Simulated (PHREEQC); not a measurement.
Silver or lead bath (model solution)

A solution holds 0.013 mol Pb(NO3)2 and 0.0003 mol NaCl per kg of water, at 50 °C. Closed to the air; pH follows from the charge balance.

All values are PHREEQC results (ion-association model, wateq4f.dat), not measurements.

Question: Give the saturation index SI = log(IAP/K) of Cotunnite (PbCl2), Litharge (PbO), Pb(OH)2 (Pb(OH)2), before anything precipitates. Which could form?

Answer: Cotunnite -5.31; Litharge -4.28; Pb(OH)2 +0.16. Supersaturated: Pb(OH)2. (pH 4.89.)

At this temperature some constants are extrapolated from 25 °C, and those without enthalpy data are left unchanged.
